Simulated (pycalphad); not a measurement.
An equivalent pycalphad script:

```python
from pycalphad import Database, equilibrium, calculate, variables as v
import numpy as np
db = Database('COST507.tdb')
comps = ['TI', 'SI', 'VA']
phases = ['BCC_A2', 'DIAMOND_A4', 'HCP_A3', 'LIQUID', 'SI2TI', 'SI3TI5', 'SI4TI5', 'SITI', 'SITI3']
eq = equilibrium(db, comps, phases, {v.X('SI'): 0.45, v.T: np.arange(2600, 499, -50), v.P: 101325, v.N: 1}, output=['HM', 'SM'])
```

CALPHAD calculation (pycalphad, COST 507 light-alloy database (1999)), 1 atm. The database dates from 1999; later assessments differ in places, in temperatures and in the compounds included. Phase fractions are per mole of atoms. Diffusion is slow at the low end, where real alloys seldom reach equilibrium.

Results at three of the temperatures:

```
T = 2400.00 K, P = 101325 Pa, N = 1 mol of atoms
G = -218276 J/mol, H = 33968 J/mol, S = 105.10 J/(mol K)  (SER reference)
chemical potentials (J/mol): Ti -222468, Si -213153
phase             fraction      x(Ti)      x(Si)
LIQUID              1.0000     0.5500     0.4500
```

```
T = 800.00 K, P = 101325 Pa, N = 1 mol of atoms
G = -104236 J/mol, H = -65710 J/mol, S = 48.16 J/(mol K)  (SER reference)
chemical potentials (J/mol): Ti -129674, Si -73145
phase             fraction      x(Ti)      x(Si)
SI4TI5              0.9000     0.5556     0.4444
SITI                0.1000     0.5000     0.5000
```

```
T = 600.00 K, P = 101325 Pa, N = 1 mol of atoms
G = -95369 J/mol, H = -71247 J/mol, S = 40.20 J/(mol K)  (SER reference)
chemical potentials (J/mol): Ti -117209, Si -68676
phase             fraction      x(Ti)      x(Si)
SI4TI5              0.9000     0.5556     0.4444
SITI                0.1000     0.5000     0.5000
```

Changes of the phase set, refined by bisection:

```tsv
T (K)	phases above	phases below
2308.8	LIQUID	LIQUID + SI3TI5
2192.7	LIQUID + SI3TI5	LIQUID + SI4TI5
1842.8	LIQUID + SI4TI5	SI4TI5 + SITI
```

Database names, with the compositions (at.%) that they take in these runs: SI3TI5: Ti 60 Si 39; SI4TI5: Ti 56 Si 44; SITI: Ti 50 Si 50.
